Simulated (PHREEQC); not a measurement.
Part of a PHREEQC output (ion-association model, phreeqc.dat) (species under 1e-09 mol/kgw left out):

```
Initial solution 1.

-----------------------------Solution composition------------------------------

	Elements           Molality       Moles

	Al                1.260e-06   1.260e-06
	Ca                2.290e-03   2.290e-03
	Cl                3.010e-03   3.010e-03
	F                 3.000e-06   3.000e-06
	K                 1.790e-04   1.790e-04
	Mg                1.540e-03   1.540e-03
	Na                1.550e-03   1.550e-03
	O(0)              3.390e-06   3.390e-06
	S(6)              3.770e-03   3.770e-03

----------------------------Description of solution----------------------------

                                       pH  =   3.170
                                       pe  =   8.400
    Specific Conductance (µS/cm,  75°C)  = 2697
                        Density (g/cm³)  =   0.97541
                               Volume (L)  =   1.02587
                        Activity of water  =   1.000
                 Ionic strength (mol/kgw)  =   1.336e-02
                       Mass of water (kg)  =   1.000e+00
                 Total alkalinity (eq/kg)  =  -1.144e-03
                       Temperature (°C)  =  75.00
                  Electrical balance (eq)  =  -1.639e-05
 Percent error, 100*(Cat-|An|)/(Cat+|An|)  =  -0.10
                               Iterations  =   8
                                  Total H  = 1.110136e+02
                                  Total O  = 5.552130e+01

---------------------------------Redox couples---------------------------------

	Redox couple             pe  Eh (volts)

	O(-2)/O(0)          13.3604      0.9229

----------------------------Distribution of species----------------------------

                                               Log       Log       Log    mole V
   Species          Molality    Activity  Molality  Activity     Gamma  cm³/mol

   H+              7.556e-04   6.761e-04    -3.122    -3.170    -0.048      0.00
   H2O             5.551e+01   9.998e-01     1.744    -0.000     0.000     18.48
Al            1.260e-06
   AlF+2           5.434e-07   3.308e-07    -6.265    -6.480    -0.216     (0)
   AlSO4+          4.117e-07   3.623e-07    -6.385    -6.441    -0.056     (0)
   AlF2+           1.308e-07   1.156e-07    -6.883    -6.937    -0.054     (0)
   Al+3            1.248e-07   4.586e-08    -6.904    -7.339    -0.435    -45.63
   Al(SO4)2-       2.278e-08   2.004e-08    -7.642    -7.698    -0.056     (0)
   AlOH+2          2.113e-08   1.286e-08    -7.675    -7.891    -0.216    -29.69
   Al(OH)2+        4.408e-09   3.893e-09    -8.356    -8.410    -0.054     (0)
Ca            2.290e-03
   Ca+2            1.883e-03   1.145e-03    -2.725    -2.941    -0.216    -18.35
   CaSO4           4.013e-04   4.025e-04    -3.397    -3.395     0.001      8.59
   CaHSO4+         5.251e-06   4.613e-06    -5.280    -5.336    -0.056     (0)
Cl            3.010e-03
   Cl-             3.010e-03   2.640e-03    -2.521    -2.578    -0.057     17.70
F             3.000e-06
   HF              1.502e-06   1.507e-06    -5.823    -5.822     0.001     13.82
   F-              6.366e-07   5.578e-07    -6.196    -6.254    -0.057     -2.30
   AlF+2           5.434e-07   3.308e-07    -6.265    -6.480    -0.216     (0)
   AlF2+           1.308e-07   1.156e-07    -6.883    -6.937    -0.054     (0)
   MgF+            5.306e-08   4.669e-08    -7.275    -7.331    -0.056    -11.28
K             1.790e-04
   K+              1.753e-04   1.537e-04    -3.756    -3.813    -0.057      9.99
   KSO4-           3.700e-06   3.268e-06    -5.432    -5.486    -0.054     34.12
Mg            1.540e-03
   Mg+2            9.509e-04   5.833e-04    -3.022    -3.234    -0.212    -23.48
   MgSO4           5.890e-04   5.908e-04    -3.230    -3.229     0.001      6.94
   MgF+            5.306e-08   4.669e-08    -7.275    -7.331    -0.056    -11.28
Na            1.550e-03
   Na+             1.536e-03   1.352e-03    -2.814    -2.869    -0.055      0.13
   NaSO4-          1.444e-05   1.275e-05    -4.841    -4.894    -0.054     10.54
O(0)          3.390e-06
   O2              1.695e-06   1.700e-06    -5.771    -5.769     0.001     32.99
S(6)          3.770e-03
   SO4-2           2.374e-03   1.434e-03    -2.624    -2.843    -0.219     15.83
   MgSO4           5.890e-04   5.908e-04    -3.230    -3.229     0.001      6.94
   CaSO4           4.013e-04   4.025e-04    -3.397    -3.395     0.001      8.59
   HSO4-           3.815e-04   3.352e-04    -3.419    -3.475    -0.056     41.46
   NaSO4-          1.444e-05   1.275e-05    -4.841    -4.894    -0.054     10.54
   CaHSO4+         5.251e-06   4.613e-06    -5.280    -5.336    -0.056     (0)
   KSO4-           3.700e-06   3.268e-06    -5.432    -5.486    -0.054     34.12
   AlSO4+          4.117e-07   3.623e-07    -6.385    -6.441    -0.056     (0)
   Al(SO4)2-       2.278e-08   2.004e-08    -7.642    -7.698    -0.056     (0)

------------------------------Saturation indices-------------------------------

  Phase               SI** log IAP   log K(348 K,   1 atm)

  Al(OH)3(a)       -5.84      2.17    8.01  Al(OH)3
  Alunite          -5.81    -12.50   -6.69  KAl3(SO4)2(OH)6
  Fluorite         -5.22    -15.45  -10.23  CaF2
  Gibbsite         -3.54      2.17    5.71  Al(OH)3
  Gypsum           -1.07     -5.78   -4.72  CaSO4:2H2O
  H2(g)           -23.34    -26.48   -3.13  H2
  H2O(g)           -0.42     -0.00    0.42  H2O
  Halite           -7.05     -5.45    1.60  NaCl
  O2(g)            -2.67     -5.77   -3.10  O2
  Sylvite          -7.51     -6.39    1.11  KCl

**For a gas, SI = log10(fugacity). Fugacity = pressure * phi / 1 atm.
  For ideal gases, phi = 1.
```

**Question.** What share of the K does its main species hold, and what mean charge does dissolved K carry?

**Answer.** K+ holds 98 % of the K; over all its species the charge per K is 0.96.

This is a speciation only: nothing precipitates in the calculation. Constants without temperature data keep their 25 °C values here. Fluoro complexes past AlF4- and FeF3 are missing from the database. Rows of some solids may be left out of the saturation table. Solids whose constants lack an enthalpy keep their 25 °C log K in the table.
